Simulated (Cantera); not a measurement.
Charge: 1 mol Ti(OiPr)4, 110 mol H2, 8.6 mol N2, held at 100000 Pa.

Equilibrium computed with Cantera from the NASA thermochemical tables; the gas is ideal and each condensed phase is pure. Candidate condensed phases: C, C6H6, C7H8, C8H18, H2O, Ti, TiC, TiN, TiO, TiO2, Ti2O3, Ti3O5, Ti4O7; 139 gas species. The feed counts by its element totals alone. TiN: taken at fixed stoichiometry. Kinetics and transport are ignored.

At 1175 °C, list the 4 most abundant gas species with their mole fractions, and the condensed phases.

H2 0.908, N2 0.0596, CO 0.0294, CH4 0.00275. Condensed: C(graphite) + TiN(s).
